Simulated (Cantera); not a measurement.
Feed: 1 mol SiC, 0.016 mol CO2, 420 mol N2, held at 1777 °C and 1.20 mbar.

Cantera equilibrium calculation (NASA polynomials, part measured and part estimated; ideal gas, pure solids and liquids). Candidate condensed phases: C, Si, SiC, SiO2, Si2N2O, Si3N4; 34 gas species. The tables' values for SiN are old estimates; treat these amounts as uncertain. Equilibrium is a limit: real reactors are often held back by kinetics, nucleation or transport.

Base state: N2 0.998, Si 0.00217, SiC2 0.000113, CO 7.56e-5, Si2C 3.74e-5, CN 3.08e-5, SiN 1.74e-5 (mole fractions); condensed: C(graphite).

What changes in the equilibrium state with this change: SiC replaced by Si3N4?


```
species             before    after
----------------  --------  -------
N2                   0.998    0.993
Si                 0.00217  0.00692
SiN                1.74e-5  5.53e-5
SiC2              0.000113  5.88e-8
SiO                4.04e-7  4.30e-5
CN                 3.08e-5  3.92e-7
Si2C               3.74e-5  4.87e-6
CO                 7.56e-5  3.23e-5
C(graphite), mol     0.858        0
```

What changes in the equilibrium state with this change: CO2 from 0.016 to 2.9 mol?


```
species            before     after
----------------  -------  --------
N2                  0.998     0.988
CO                7.56e-5   0.00778
SiO               4.04e-7   0.00234
Si                0.00217     <1e-9
CO2                 <1e-9   0.00139
O                   <1e-9  0.000288
C(graphite), mol    0.858         0
```
